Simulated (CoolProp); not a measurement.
A single-stage vapour-compression cycle with the fluid: evaporating at 229.15 K (dew point), condensing at 282.15 K (bubble point), superheat 10 K, subcooling 0 K, compressor efficiency 0.7, no pressure losses. The same conditions are run with several fluids, on thermodynamics alone (safety and materials aside).

The numbers come from the reference Helmholtz-energy equation of state of each fluid (R1123: Akasaka 2020; 1-butene: Lemmon 2005; ammonia: Gao 2020; propylene: Lemmon 2013; hydrogen chloride: Thol 2018; R13: Platzer 1990) in CoolProp. The equations of Platzer and Polt are older, rougher fits.

Problem. Rank R1123, 1-butene, ammonia, propylene, hydrogen chloride, R13 by cooling COP, highest first.

Solution. 1-butene (2.50), propylene (2.40), ammonia (2.32), R1123 (2.24), hydrogen chloride (2.13), R13 (1.90)

| fluid | pressure ratio | discharge temperature (K) | refrigerating effect (kJ/kg) | volumetric capacity (kJ/m³) |
|---|---|---|---|---|
| R1123 | 6.13 | 329.8 | 146 | 1450 |
| 1-butene | 10.1 | 330.8 | 326 | 163 |
| ammonia | 10.3 | 471.6 | 1180 | 592 |
| propylene | 6.36 | 336.6 | 324 | 847 |
| hydrogen chloride | 4.91 | 422.0 | 303 | 4030 |
| R13 | 4.71 | 321.3 | 75.4 | 2320 |
